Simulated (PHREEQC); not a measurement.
PHREEQC input (ion-association model, phreeqc.dat):

```
SOLUTION 1
  temp 25
  units mmol/kgw
  pH 7 charge
  Cl 23.4
  Cu(2) 7.8
  S(6) 43
  Na 86
END
```

Output (species under 1e-10 mol/kgw left out):

```
Initial solution 1.

-----------------------------Solution composition------------------------------

	Elements           Molality       Moles

	Cl                2.340e-02   2.340e-02
	Cu(2)             7.800e-03   7.800e-03
	Na                8.600e-02   8.600e-02
	S(6)              4.300e-02   4.300e-02

----------------------------Description of solution----------------------------

                                       pH  =   2.519      Charge balance
                                       pe  =   4.000
    Specific Conductance (µS/cm,  25°C)  = 9769
                        Density (g/cm³)  =   1.00346
                               Volume (L)  =   1.00397
                        Activity of water  =   0.997
                 Ionic strength (mol/kgw)  =   1.296e-01
                       Mass of water (kg)  =   1.000e+00
                 Total alkalinity (eq/kg)  =  -7.800e-03
                       Temperature (°C)  =  25.00
                  Electrical balance (eq)  =  -5.179e-12
 Percent error, 100*(Cat-|An|)/(Cat+|An|)  =  -0.00
                               Iterations  =   9
                                  Total H  = 1.110202e+02
                                  Total O  = 5.567822e+01

----------------------------Distribution of species----------------------------

                                               Log       Log       Log    mole V
   Species          Molality    Activity  Molality  Activity     Gamma  cm³/mol

   H+              3.715e-03   3.027e-03    -2.430    -2.519    -0.089      0.00
   H2O             5.551e+01   9.973e-01     1.744    -0.001     0.000     18.07
Cl            2.340e-02
   Cl-             2.330e-02   1.742e-02    -1.633    -1.759    -0.126     18.38
   CuCl+           1.002e-04   7.522e-05    -3.999    -4.124    -0.125      1.01
   CuCl2           6.831e-07   7.038e-07    -6.166    -6.153     0.013     31.02
Cu(2)         7.800e-03
   Cu+2            4.314e-03   1.604e-03    -2.365    -2.795    -0.430    -25.88
   CuSO4           3.385e-03   3.487e-03    -2.470    -2.457     0.013     13.09
   CuCl+           1.002e-04   7.522e-05    -3.999    -4.124    -0.125      1.01
   CuCl2           6.831e-07   7.038e-07    -6.166    -6.153     0.013     31.02
   CuOH+           7.043e-09   5.286e-09    -8.152    -8.277    -0.125     (0)
Na            8.600e-02
   Na+             8.165e-02   6.292e-02    -1.088    -1.201    -0.113     -1.04
   NaSO4-          4.345e-03   3.357e-03    -2.362    -2.474    -0.112     16.72
S(6)          4.300e-02
   SO4-2           3.118e-02   1.065e-02    -1.506    -1.973    -0.467     15.75
   NaSO4-          4.345e-03   3.357e-03    -2.362    -2.474    -0.112     16.72
   HSO4-           4.085e-03   3.133e-03    -2.389    -2.504    -0.115     40.58
   CuSO4           3.385e-03   3.487e-03    -2.470    -2.457     0.013     13.09

------------------------------Saturation indices-------------------------------

  Phase               SI** log IAP   log K(298 K,   1 atm)

  H2(g)           -13.09    -16.19   -3.10  H2
  H2O(g)           -1.50     -0.00    1.50  H2O
  Halite           -4.53     -2.96    1.57  NaCl
  O2(g)           -57.11    -60.01   -2.89  O2

**For a gas, SI = log10(fugacity). Fugacity = pressure * phi / 1 atm.
  For ideal gases, phi = 1.
```

This is a speciation only: nothing precipitates in the calculation. Rows of some solids may be left out of the saturation table. The pe isn't typed and stays at its default of 4, so the indices of metals, sulfur and redox gases mean little.
